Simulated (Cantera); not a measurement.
Cantera run:

```python
import numpy as np
import cantera as ct

gas_names = """
    C CF CF2 CF3 CF4 C2 C2F2 C2F4 C3 C4 C5 F F2
""".split()
cond_names = """
    C(gr)
""".split()


def load(file, names, dense=False):
    # The tables refer to 1 bar. Condensed volumes are neglected.
    table = {s.name: s for s in ct.Species.list_from_file(file)}
    out = []
    for n in names:
        d = dict(table[n].input_data)
        d["thermo"] = dict(d["thermo"], **{"reference-pressure": 1e5})
        if dense:
            d["equation-of-state"] = {"model": "constant-volume", "density": "1e6 g/cm^3"}
        out.append(ct.Species.from_dict(d))
    return out


gas = ct.Solution(thermo="ideal-gas", species=load("nasa_gas.yaml", gas_names))
cond = {s.name: ct.Solution(thermo="fixed-stoichiometry", species=[s], name=s.name)
        for s in load("nasa_condensed.yaml", cond_names, dense=True)}
atoms = {
    'C2F6': {'C': 2, 'F': 6},
}
top_T = {'C(gr)': 4500}  # K; cautious upper limits of use, not melting points


def equilibrate(T, P, feed):
    n = {}
    for name, mol in feed.items():
        for a, k in atoms[name].items():
            n[a] = n.get(a, 0.0) + k * mol
    gas.TPX = T, P, n
    mass = sum(n.values()) * gas.mean_molecular_weight
    gas.equilibrate("TP")
    valid = [c for c in cond.values() if c.min_temp <= T <= top_T.get(c.name, c.max_temp)]
    mix = ct.Mixture([(gas, mass / gas.mean_molecular_weight)] + [(c, 0.0) for c in valid])
    mix.T, mix.P = T, P
    mix.equilibrate("TP", solver="vcs", rtol=1e-11, max_steps=5000)
    return mix


results = []
feed = {'C2F6': 1}  # mol
P = 10000  # Pa
for T in [1848, 1923, 1998, 2073, 2148, 2223, 2298, 2373, 2448, 2523, 2598]:
    mix = equilibrate(T, P, feed)
    results.append((T, P, feed, dict(zip(mix.species_names, mix.species_moles))))

top = {s: max(r[3][s] / sum(r[3][g] for g in gas_names) for r in results) for s in gas_names}
cols = sorted((s for s in top if top[s] > 1e-05), key=lambda s: -top[s])[:6]
seen = [c for c in cond_names if any(r[3].get(c, 0) > 1e-12 for r in results)]
print("log10 of partial pressures in bar; condensed amounts in mol")
print(f"{'T/K':>10s}" + "".join(f"{s[:9]:>10s}" for s in cols + seen))
for T, P, feed, n in results:
    ng = sum(n[g] for g in gas_names)
    print(f"{T:10.4g}" + "".join(f"{np.log10(max(n[s] / ng * P / 1e5, 1e-99)):10.3f}" for s in cols)
          + "".join(f"{n.get(c, 0):10.4g}" for c in seen))
```

Output:

```
log10 of partial pressures in bar; condensed amounts in mol
       T/K       CF4       CF2         F       CF3        CF      C2F2     C(gr)
      1848    -1.005    -3.048    -3.879    -3.775    -6.567    -8.592    0.4931
      1923    -1.010    -2.746    -3.531    -3.530    -6.037    -8.058    0.4864
      1998    -1.020    -2.470    -3.210    -3.308    -5.548    -7.567    0.4744
      2073    -1.036    -2.218    -2.915    -3.108    -5.097    -7.116    0.4542
      2148    -1.064    -1.990    -2.642    -2.931    -4.681    -6.703    0.4216
      2223    -1.108    -1.788    -2.393    -2.781    -4.299    -6.328    0.3711
      2298    -1.177    -1.613    -2.167    -2.661    -3.949    -5.991    0.2966
      2373    -1.281    -1.469    -1.965    -2.578    -3.631    -5.695    0.1938
      2448    -1.433    -1.361    -1.789    -2.542    -3.346    -5.445   0.06708
      2523    -1.612    -1.323    -1.611    -2.557    -3.155    -5.361         0
      2598    -1.845    -1.325    -1.456    -2.623    -2.999    -5.331         0
```

Cantera equilibrium calculation (NASA polynomials, part measured and part estimated; ideal gas, pure solids and liquids). The feed counts by its element totals alone. The tables' values for C2F4 are old estimates; treat these amounts as uncertain. Gases not in the tables: C2F6 and larger saturated fluorocarbons.
